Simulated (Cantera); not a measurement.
A closed system holds: 1 mol FeS2, 0.69 mol O2, 0.43 mol H2O, a varied amount of SO3, at 0.0230 bar.

These are equilibrium values from Cantera (NASA tables, ideal gas, pure condensed phases), not measurements of a reactor. Candidate condensed phases: Fe, FeO, Fe(OH)2, Fe(OH)3, FeS, FeSO4, FeS2, Fe2O3, Fe2(SO4)3, Fe3O4, H2O, H2SO4, S; 22 gas species. Metal and sulfide melt together well below either melting point, which pure phases cannot show. Mutual solubility and eutectic melting of coexisting phases are not modelled. The tables' stoichiometric FeO is somewhat more stable than real wüstite, so its field is too wide. FeO, FeS: taken at fixed stoichiometry. Rates play no part.

Stable condensed phases, one row left out:

```
T in K \ n(SO3) in mol
         0.52 0.93  1.3  1.8  2.2  2.6    3  3.4  3.8  4.2
   1800     A    A    A    A    A    A    A    A    B    C
   1700     A    A    A    A    A    A    A    A    B    C
   1500     D    A    A    A    A    A    A    A    B    C
   1400     D    D    A    A    A    A    A    A    C    E
   1300     D    D    D    A    B    C    C    C    C    F
   1200     G    G    G    G    G    C    C    C    C    F
   1100     G    G    G    G    G    C    C    C    C    F
   1000     G    G    G    G    G    G    C    C    C    F
    900     G    G    G    G    G    G    G    C    C    F
    800     H    H    H    H    H    H    H    H    C    F
    700     H    H    H    H    H    H    H    H    H    I
```

A: FeO; B: FeO + Fe3O4; C: Fe3O4; D: FeO + FeS; E: Fe2O3 + Fe3O4; F: Fe2O3; G: FeS + Fe3O4; H: FeS2 + Fe3O4; I: FeSO4 + Fe2O3.

Question: Give the row for 1600 K.

Answer: 0.52: FeO + FeS; 0.93: FeO; 1.3: FeO; 1.8: FeO; 2.2: FeO; 2.6: FeO; 3: FeO; 3.4: FeO; 3.8: FeO + Fe3O4; 4.2: Fe3O4.
